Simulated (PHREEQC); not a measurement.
PHREEQC input (Pitzer model, pitzer.dat):

```
SOLUTION 1
  temp 21
  units mol/kgw
  pH 7 charge
  Cl 2.471
  Mg 0.71
  K 0.051
END
```

Output (species under 1e-12 mol/kgw left out):

```
Initial solution 1.

-----------------------------Solution composition------------------------------

	Elements           Molality       Moles

	Cl                2.471e+00   2.471e+00
	K                 5.100e-02   5.100e-02
	Mg                7.100e-01   7.100e-01

----------------------------Description of solution----------------------------

                                       pH  =  -0.340      Charge balance
                                       pe  =   4.000
    Specific Conductance (µS/cm,  21°C)  = 236673
                        Density (g/cm³)  =   1.06815
                               Volume (L)  =   1.03718
                        Activity of water  =   0.910
                 Ionic strength (mol/kgw)  =   3.181e+00
                       Mass of water (kg)  =   1.000e+00
                 Total alkalinity (eq/kg)  =  -1.000e+00
                       Temperature (°C)  =  21.00
                  Electrical balance (eq)  =  -1.320e-13
 Percent error, 100*(Cat-|An|)/(Cat+|An|)  =  -0.00
                               Iterations  =  15
                         Gamma iterations  =   4
                      Osmotic coefficient  =   1.24056
                         Density of water  =   0.99799
                                  Total H  = 1.120124e+02
                                  Total O  = 5.550622e+01

----------------------------Distribution of species----------------------------

                                                    MacInnes  MacInnes
                                MacInnes       Log       Log       Log    mole V
   Species          Molality    Activity  Molality  Activity     Gamma  cm³/mol

   H+              1.000e+00   2.188e+00     0.000     0.340     0.340      0.00
   H2O             5.551e+01   9.098e-01     1.744    -0.041     0.000     18.05
Cl            2.471e+00
   Cl-             2.471e+00   1.399e+00     0.393     0.146    -0.247     19.45
K             5.100e-02
   K+              5.100e-02   4.540e-02    -1.292    -1.343    -0.050     10.81
Mg            7.100e-01
   Mg+2            7.100e-01   7.914e-01    -0.149    -0.102     0.047    -18.96

------------------------------Saturation indices-------------------------------

  Phase               SI** log IAP   log K(294 K,   1 atm)

  Bischofite       -4.70     -0.06    4.64  MgCl2:6H2O
  Brucite         -18.20    -29.12  -10.93  Mg(OH)2
  Carnallite       -5.66     -1.25    4.41  KMgCl3:6H2O
  H2O(g)           -1.65     -0.04    1.61  H2O
  MgCl2_2H2O      -14.79      0.11   14.89  MgCl2:2H2O
  MgCl2_4H2O       -7.03      0.03    7.06  MgCl2:4H2O
  Sylvite          -2.05     -1.20    0.86  KCl

**For a gas, SI = log10(fugacity). Fugacity = pressure * phi / 1 atm.
  For ideal gases, phi = 1.
```

No solid was allowed to form. In brines, pH and single-ion activities rest on the MacInnes convention. Rows of some solids may be left out of the saturation table. The pe isn't typed and stays at its default of 4, so the indices of metals, sulfur and redox gases mean little.
